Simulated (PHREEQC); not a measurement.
Solution (60 °C): 0.0074 mol KH2PO4, 0.011 mol NaOH and 0.0029 mol ZnSO4 per kg of water. Closed to the air; pH follows from the charge balance.

Equilibrium calculation in PHREEQC: ion-association model, wateq4f.dat.

### Question
Give the saturation index SI = log(IAP/K) of Zincite(c) (ZnO), Goslarite (ZnSO4:7H2O), before anything precipitates. Which could form?

### Answer
Zincite(c) +4.45; Goslarite -5.00. Supersaturated: Zincite(c). (pH 8.87.)

H3PO4, which wateq4f.dat lacks, is added to it with the constant of phreeqc.dat. At this temperature some constants are extrapolated from 25 °C, and those without enthalpy data are left unchanged. The database has no phosphate complexes of Zn.

A positive SI says that a solid can form, not how fast.
